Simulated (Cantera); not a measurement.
Source: NASA polynomial tables (part measured, part estimated), evaluated in Cantera. Values are per mole of reaction as written; species without (g) are pure solids or liquids, kept so even where they would boil at 1 bar.

**Question.** Between 300 and 948 K, where is each reaction favourable under standard conditions?
- 2 OH(g) + Mg → Mg(OH)2
- Mg(OH)2 → Mg + 2 O(g) + 2 H(g)

**Answer.** 
- 2 OH(g) + Mg → Mg(OH)2: ΔG° is -902 kJ at 300 K and -688 kJ at 948 K; it stays negative (K > 1). ΔH° is -1002 kJ and ΔS° -332 J/K at 948 K.
- Mg(OH)2 → Mg + 2 O(g) + 2 H(g): ΔG° is 1703 kJ at 300 K and 1358 kJ at 948 K; it stays positive (K < 1). ΔH° is 1874 kJ and ΔS° 545 J/K at 948 K.
